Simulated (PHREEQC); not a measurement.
PHREEQC input (ion-association model, phreeqc.dat):

```
SOLUTION 1
  temp 75
  units mol/kgw
  pH 7 charge
  N(5) 0.0031
  Cl 0.171
  Al 0.057
END
```

Output (species under 1e-10 mol/kgw left out):

```
Initial solution 1.

-----------------------------Solution composition------------------------------

	Elements           Molality       Moles

	Al                5.700e-02   5.700e-02
	Cl                1.710e-01   1.710e-01
	N(5)              3.100e-03   3.100e-03

----------------------------Description of solution----------------------------

                                       pH  =   2.482      Charge balance
                                       pe  =   4.000
    Specific Conductance (µS/cm,  75°C)  = 34742
                        Density (g/cm³)  =   0.98172
                               Volume (L)  =   1.02658
                        Activity of water  =   0.996
                 Ionic strength (mol/kgw)  =   3.427e-01
                       Mass of water (kg)  =   1.000e+00
                 Total alkalinity (eq/kg)  =  -3.100e-03
                       Temperature (°C)  =  75.00
                  Electrical balance (eq)  =   2.558e-14
 Percent error, 100*(Cat-|An|)/(Cat+|An|)  =   0.00
                               Iterations  =  13
                                  Total H  = 1.110180e+02
                                  Total O  = 5.551675e+01

----------------------------Distribution of species----------------------------

                                               Log       Log       Log    mole V
   Species          Molality    Activity  Molality  Activity     Gamma  cm³/mol

   H+              4.333e-03   3.295e-03    -2.363    -2.482    -0.119      0.00
   H2O             5.551e+01   9.960e-01     1.744    -0.002     0.000     18.48
Al            5.700e-02
   Al+3            5.579e-02   4.737e-03    -1.253    -2.324    -1.071    -43.69
   AlOH+2          1.185e-03   2.715e-04    -2.926    -3.566    -0.640    -28.53
   Al(OH)2+        2.429e-05   1.680e-05    -4.615    -4.775    -0.160     (0)
   Al(OH)3         9.475e-09   1.025e-08    -8.023    -7.989     0.034     (0)
Cl            1.710e-01
   Cl-             1.710e-01   1.113e-01    -0.767    -0.954    -0.187     18.36
N(5)          3.100e-03
   NO3-            3.100e-03   1.922e-03    -2.509    -2.716    -0.208     32.67

------------------------------Saturation indices-------------------------------

  Phase               SI** log IAP   log K(348 K,   1 atm)

  Al(OH)3(a)       -2.89      5.12    8.01  Al(OH)3
  Gibbsite         -0.59      5.12    5.71  Al(OH)3
  H2(g)           -13.17    -16.30   -3.13  H2
  H2O(g)           -0.42     -0.00    0.42  H2O
  O2(g)           -42.87    -45.97   -3.10  O2

**For a gas, SI = log10(fugacity). Fugacity = pressure * phi / 1 atm.
  For ideal gases, phi = 1.
```

Precipitation was switched off in this run. Constants without temperature data keep their 25 °C values here. Rows of some solids may be left out of the saturation table. The pe isn't typed and stays at its default of 4, so the indices of metals, sulfur and redox gases mean little. Solids whose constants lack an enthalpy keep their 25 °C log K in the table.
